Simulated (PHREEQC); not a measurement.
# Metal-bearing waste water: an equilibrium model

Solution (25 °C): 0.01 mol/kgw MnSO4, 0.014 mol/kgw MgSO4, 0.0012 mol/kgw NaHCO3 and 0.11 mol/kgw Na2SO4. Closed to the air; pH follows from the charge balance.

All values are PHREEQC results (ion-association model, phreeqc.dat), not measurements.

Problem. Give the saturation index SI = log(IAP/K) of Pyrochroite (Mn(OH)2), Rhodochrosite (MnCO3), before anything precipitates. Which could form?

Solution. Pyrochroite -3.47; Rhodochrosite +2.04. Supersaturated: Rhodochrosite. (pH 7.31.)
